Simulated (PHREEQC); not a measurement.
# Cooling-tower water: an equilibrium model

Synthetic water in mg/L, 20 °C, pH 6.93, pe 11.7:

| constituent | mg/L |
|---|---|
| Na | 132 |
| K | 0.16 |
| Ca | 316 |
| Mg | 20.3 |
| Cl | 504 |
| S(6) as SO4 | 192 |
| Alkalinity as HCO3 | 332 |
| Sr | 0.207 |
| Ba | 2.75 |
| Br | 0.343 |
| N(5) as NO3 | 1.21 |
| Pb | 7.45 |

Valence states are taken as typed.

Equilibrium calculation in PHREEQC: ion-association model, phreeqc.dat.

```
Item                          Result
--------------------  --------------
ionic strength        0.0314 mol/kgw
specific conductance      2100 µS/cm
charge-balance error          -0.9 %
```

```tsv
species	molality	activity	log γ
Cl-	0.0142	0.0120	-0.074
Ca+2	0.00717	0.00383	-0.273
Na+	0.00572	0.00487	-0.070
HCO3-	0.00510	0.00436	-0.068
SO4-2	0.00143	0.000750	-0.279
CO2	0.00122	0.00123	0.003
Mg+2	0.000749	0.000407	-0.265
CaSO4	0.000488	0.000491	0.003
CaHCO3+	0.000228	0.000195	-0.066
MgSO4	6.23e-5	6.27e-5	0.003
PbCO3	2.83e-5	2.85e-5	0.003
MgHCO3+	2.40e-5	2.03e-5	-0.073
NaSO4-	2.07e-5	1.77e-5	-0.068
NO3-	1.95e-5	1.64e-5	-0.076
```

Precipitation was switched off in this run. Examples of supersaturated solids here: Barite, Cerussite. Others may be too. Complexes and solids missing from the database can't appear.
